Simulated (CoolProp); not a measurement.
The fluid at 298.15 K and 15.9 MPa is throttled through a valve to 1.29 MPa with no heat exchange. The same conditions are run with several fluids, on thermodynamics alone (safety and materials aside).

The numbers come from the reference Helmholtz-energy equation of state of each fluid (dodecamethylcyclohexasiloxane (D6): Colonna 2008; vinyl chloride: Thol 2022; R115: Lemmon 2016; diethyl ether: Thol 2014; tetradecamethylhexasiloxane (MD4M): Thol 2019) in CoolProp.

```tsv
fluid	temperature change (K)	final density (kg/m³)
dodecamethylcyclohexasiloxane (D6)	+6.5	964
vinyl chloride	+4.5	893
R115	+1.3	1280
diethyl ether	+4.8	704
tetradecamethylhexasiloxane (MD4M)	+6.6	882
```
